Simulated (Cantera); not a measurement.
A Cantera script and what it prints.

```python
import numpy as np
import cantera as ct

gas_names = """
    O2 CL2
""".split()
cond_names = """
    Ca(L) CaCL2(L) CaO(s)
""".split()


def load(file, names, dense=False):
    # The tables refer to 1 bar. Condensed volumes are neglected.
    table = {s.name: s for s in ct.Species.list_from_file(file)}
    out = []
    for n in names:
        d = dict(table[n].input_data)
        d["thermo"] = dict(d["thermo"], **{"reference-pressure": 1e5})
        if dense:
            d["equation-of-state"] = {"model": "constant-volume", "density": "1e6 g/cm^3"}
        out.append(ct.Species.from_dict(d))
    return out


species = {s.name: s for s in load("nasa_gas.yaml", gas_names) + load("nasa_condensed.yaml", cond_names)}
T = 1675
g = {n: (s.thermo.h(T) - T * s.thermo.s(T)) / (ct.gas_constant * T * np.log(10)) for n, s in species.items()}
valid = cond_names  # the entries whose range holds T


def stable(la, lb):
    # potentials (over RT ln 10) of the two non-metals from log10 p(O2) and log10 p(CL2) in bar
    mu = {}
    mu["O"] = (g["O2"] + la) / 2
    mu["Cl"] = (g["CL2"] + lb) / 2
    cost = {}
    for n in valid:
        c = species[n].composition
        cost[n] = (g[n] - sum(c.get(e, 0) * m for e, m in mu.items())) / c["Ca"]
    return min(cost, key=cost.get)


results = []
for lb in [0, -0.8, -1.5, -2.2, -3, -3.8, -4.5, -5.2, -6, -6.8, -7.5, -8.2, -9]:
    row = [stable(la, lb) for la in [-24, -22.2, -20.4, -18.6, -16.9, -15.1, -13.3, -11.5, -9.7, -7.9, -6.1, -4.4, -2.6, -0.8, 1]]
    results.append(row)
    print(f"{lb:6.1f}  " + " ".join(f"{valid.index(n):x}" for n in row))
print("key: " + ", ".join(f"{i:x} {n}" for i, n in enumerate(valid)))
```

It prints:

```
   0.0  1 1 1 1 1 1 1 1 1 1 1 1 1 1 1
  -0.8  1 1 1 1 1 1 1 1 1 1 1 1 1 1 1
  -1.5  1 1 1 1 1 1 1 1 1 1 1 1 1 1 1
  -2.2  1 1 1 1 1 1 1 1 1 1 1 1 1 1 1
  -3.0  1 1 1 1 1 1 1 1 1 1 1 1 1 1 2
  -3.8  1 1 1 1 1 1 1 1 1 1 1 1 1 2 2
  -4.5  1 1 1 1 1 1 1 1 1 1 1 1 1 2 2
  -5.2  1 1 1 1 1 1 1 1 1 1 1 1 2 2 2
  -6.0  1 1 1 1 1 1 1 1 1 1 1 2 2 2 2
  -6.8  1 1 1 1 1 1 1 1 1 1 2 2 2 2 2
  -7.5  1 1 1 1 1 1 1 1 1 2 2 2 2 2 2
  -8.2  1 1 1 1 1 1 1 1 2 2 2 2 2 2 2
  -9.0  1 1 1 1 1 1 1 2 2 2 2 2 2 2 2
key: 0 Ca(L), 1 CaCL2(L), 2 CaO(s)
```

Cantera with NASA thermochemical tables; ideal gases at 1 bar, condensed phases pure. Not in the tables: oxide halides.
